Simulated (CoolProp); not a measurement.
A single-stage vapour-compression cycle with the fluid: evaporating at 321.15 K (dew point), condensing at 387.15 K (bubble point), superheat 0 K, subcooling 0 K, compressor efficiency 0.6, no pressure losses. The same conditions are run with several fluids, on thermodynamics alone (safety and materials aside).

Computed with CoolProp (reference Helmholtz-energy equation of state of each fluid (R245ca: Zhou 2016; cyclopropane: Polt 1992; water: Wagner 2002; n-perfluorohexane: Gao 2022; 1-butene: Lemmon 2005; R236FA: Pan 2012)). The equations of Platzer and Polt are older, rougher fits.

| fluid | cooling COP | pressure ratio | discharge temperature (K) | refrigerating effect (kJ/kg) | volumetric capacity (kJ/m³) |
|---|---|---|---|---|---|
| R245ca | 1.79 | 5.61 | 387.6 | 91.7 | 1120 |
| cyclopropane | 1.48 | 3.60 | 413.7 | 162 | 4060 |
| water | 2.27 | 14.6 | 786.6 | 2110 | 160 |
| n-perfluorohexane | 0.633 | 6.78 | 387.2 | 11.7 | 114 |
| 1-butene | 1.64 | 4.09 | 397.4 | 152 | 2090 |
| R236FA | 0.995 | 4.67 | 390.2 | 33.4 | 1230 |

The compression ends wet for: n-perfluorohexane.
